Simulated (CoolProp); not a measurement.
A single-stage vapour-compression cycle with the fluid: evaporating at 251.15 K (dew point), condensing at 318.15 K (bubble point), superheat 5 K, subcooling 2 K, compressor efficiency 0.85, no pressure losses. The same conditions are run with several fluids, on thermodynamics alone (safety and materials aside).

The numbers come from the reference Helmholtz-energy equation of state of each fluid (isobutene: Lemmon 2005; CH2F2 (R32): Tillner-Roth 1997; R1234ze(E): Thol 2016; 1-butene: Lemmon 2005; fluoroethane (R161): Wu 2012; R410A: Lemmon 2003) in CoolProp. Blends and air are pseudo-pure fits.

### Question
Rank isobutene, CH2F2 (R32), R1234ze(E), 1-butene, fluoroethane (R161), R410A by cooling COP, highest first.

### Answer
1-butene (2.44), isobutene (2.41), fluoroethane (R161) (2.35), R1234ze(E) (2.22), CH2F2 (R32) (2.20), R410A (2.10)

```json
[
 {"fluid": "isobutene", "pressure ratio": "9.91", "discharge temperature (K)": "334.4", "refrigerating effect (kJ/kg)": "262", "volumetric capacity (kJ/m³)": "384"},
 {"fluid": "CH2F2 (R32)", "pressure ratio": "7.43", "discharge temperature (K)": "395.8", "refrigerating effect (kJ/kg)": "233", "volumetric capacity (kJ/m³)": "2340"},
 {"fluid": "R1234ze(E)", "pressure ratio": "9.88", "discharge temperature (K)": "328.9", "refrigerating effect (kJ/kg)": "114", "volumetric capacity (kJ/m³)": "559"},
 {"fluid": "1-butene", "pressure ratio": "9.95", "discharge temperature (K)": "337.6", "refrigerating effect (kJ/kg)": "267", "volumetric capacity (kJ/m³)": "380"},
 {"fluid": "fluoroethane (R161)", "pressure ratio": "7.82", "discharge temperature (K)": "362.9", "refrigerating effect (kJ/kg)": "270", "volumetric capacity (kJ/m³)": "1260"},
 {"fluid": "R410A", "pressure ratio": "7.39", "discharge temperature (K)": "363.4", "refrigerating effect (kJ/kg)": "146", "volumetric capacity (kJ/m³)": "2030"}
]
```
